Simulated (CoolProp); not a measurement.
A single-stage vapour-compression cycle with the fluid: evaporating at 265.15 K (dew point), condensing at 310.15 K (bubble point), superheat 0 K, subcooling 2 K, compressor efficiency 0.9, no pressure losses. The same conditions are run with several fluids, on thermodynamics alone (safety and materials aside).

The numbers come from the reference Helmholtz-energy equation of state of each fluid (R1336mzz(E): Akasaka 2023; hydrogen chloride: Thol 2018; C3F8 (R218): Lemmon 2006; R1234yf: Lemmon 2022; R404A: Lemmon 2003; fluoroethane (R161): Wu 2012) in CoolProp. Blends and air are pseudo-pure fits.

| fluid | cooling COP | pressure ratio | discharge temperature (K) | refrigerating effect (kJ/kg) | volumetric capacity (kJ/m³) |
|---|---|---|---|---|---|
| R1336mzz(E) | [?] | 5.70 | 310.1 | 108 | 422 |
| hydrogen chloride | 3.54 | 2.95 | 363.6 | 233 | 10300 |
| C3F8 (R218) | [?] | 3.74 | 310.1 | [?] | [?] |
| R1234yf | [?] | 3.95 | 310.1 | 110 | [?] |
| R404A | 3.83 | [?] | 318.2 | 110 | 2570 |
| fluoroethane (R161) | [?] | 3.81 | 333.5 | 294 | 2320 |

Complete the blanks.


- R1336mzz(E), cooling COP: 4.22
- C3F8 (R218), cooling COP: 3.23
- C3F8 (R218), refrigerating effect (kJ/kg): 45.2
- C3F8 (R218), volumetric capacity (kJ/m³): 1380
- R1234yf, cooling COP: 4.06
- R1234yf, volumetric capacity (kJ/m³): 1490
- R404A, pressure ratio: 3.69
- fluoroethane (R161), cooling COP: 4.37

The compression ends wet for: R1336mzz(E); C3F8 (R218); R1234yf.
